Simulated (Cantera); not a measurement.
A closed system holds: 1 mol SiC, 0.057 mol CO2, 46 mol N2, at 0.00480 bar.

Method: chemical equilibrium by Gibbs-energy minimisation in Cantera with the NASA 1993 tables (ideal gas, pure condensed phases). Candidate condensed phases: C, Si, SiC, SiO2, Si2N2O, Si3N4; 34 gas species. N2 is the only nitrogen source here; it is nearly inert below about 1500 K, so the nitride shown seldom forms there in practice. Mutual solubility and eutectic melting of coexisting phases are not modelled. Kinetics and transport are ignored. All values below are at 1448 K.

Base state: N2 0.998, CO 0.00206, SiO 1.37e-5 (mole fractions); condensed: SiC(s) + Si2N2O(s).

### Question
What changes in the equilibrium state with this change: CO2 from 0.057 to 4.1 mol?

### Answer
```json
[
 {"species": "N2", "before": "0.998", "after": "0.900"},
 {"species": "CO", "before": "0.00206", "after": "0.0783"},
 {"species": "CO2", "before": "<1e-9", "after": "0.0215"},
 {"species": "SiO", "before": "1.37e-5", "after": "1.15e-7"},
 {"species": "SiC(s), mol", "before": "0.962", "after": "0"},
 {"species": "Si2N2O(s), mol", "before": "0.0186", "after": "0"},
 {"species": "SiO2(β-quartz), mol", "before": "0", "after": "1.000"}
]
```
The tables hold silica as quartz up to 1696 K and as liquid above; real silica turns to tridymite and cristobalite and melts near 1996 K.

### Question
What changes in the equilibrium state with this change: SiC replaced by Si?

### Answer
```json
[
 {"species": "N2", "before": "0.998", "after": "1.000"},
 {"species": "CO", "before": "0.00206", "after": "0.000317"},
 {"species": "SiO", "before": "1.37e-5", "after": "7.33e-6"},
 {"species": "SiC(s), mol", "before": "0.962", "after": "0.0426"},
 {"species": "Si2N2O(s), mol", "before": "0.0186", "after": "0.0993"},
 {"species": "Si3N4(s), mol", "before": "0", "after": "0.253"}
]
```
